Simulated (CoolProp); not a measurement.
The fluid at 440.62 K and 7.09 MPa is throttled through a valve to 3.03 MPa with no heat exchange. The same conditions are run with several fluids, on thermodynamics alone (safety and materials aside).

Computed with CoolProp (reference Helmholtz-energy equation of state of each fluid (n-pentane: Thol 2019; toluene: Lemmon 2006; acetone: Lemmon 2006; isopentane: Lemmon 2006; R21: Platzer 1990)). The equations of Platzer and Polt are older, rougher fits.

Rank n-pentane, toluene, acetone, isopentane, R21 by temperature change (K), highest first.

toluene (+0.8), acetone (-0.6), n-pentane (-2.2), isopentane (-3.1), R21 (-23.0)

```tsv
fluid	final phase	final density (kg/m³)
n-pentane	liquid	440
toluene	liquid	722
acetone	liquid	597
isopentane	liquid	421
R21	two-phase, vapour fraction 0.209	437
```
